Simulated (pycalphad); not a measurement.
Computed with pycalphad from the COST 507 light-alloy database (1999), at 1 atm. These are 1990s assessments: newer ones move some temperatures and phases. Amounts are mole fractions of atoms.

Give the equilibrium state of Mg-2.94Si-3.65Cu (at.%) at 257 °C.

hcp, fraction 0.802, with <0.01 Si, <0.01 Cu at.%; CUMG2, fraction 0.109, with no Si, 33.3 Cu at.%; MG2SI, fraction 0.088, with 33.3 Si, no Cu at.%.

Give the equilibrium state of Mg-2.94Si-3.65Cu (at.%) at 537 °C.


```
T = 810.00 K, P = 101325 Pa, N = 1 mol of atoms
G = -36865 J/mol, H = 14133 J/mol, S = 62.96 J/(mol K)  (SER reference)
chemical potentials (J/mol): Mg -34360, Si -78936, Cu -67077
phase             fraction      x(Mg)      x(Si)      x(Cu)
HCP_A3              0.6124     0.9996   4.47e-06    0.00036
LIQUID              0.3153     0.8682     0.0168     0.1151
MG2SI               0.0723     0.6667     0.3333       none
```

Database names, with the compositions (at.%) that they take in these runs: MG2SI: Mg 67 Si 33; CUMG2: Mg 67 Cu 33. HCP_A3 is hcp. An entry "none" or "no" means that the model of the phase leaves that element out.
